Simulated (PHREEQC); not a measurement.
## Nickel, zinc or cadmium bath

A solution holds 0.002 mol ZnSO4 and 0.28 mol MnSO4 per kg of water, at 60 °C. Closed to the air; pH follows from the charge balance.

Model: ion-association model, wateq4f.dat, run in PHREEQC.

Task: Give the saturation index SI = log(IAP/K) of Goslarite (ZnSO4:7H2O), Zincite(c) (ZnO), before anything precipitates. Which could form?

Result: Goslarite -3.81; Zincite(c) -1.53. All of them are undersaturated. (pH 5.88.)

Constants without temperature data keep their 25 °C values here.
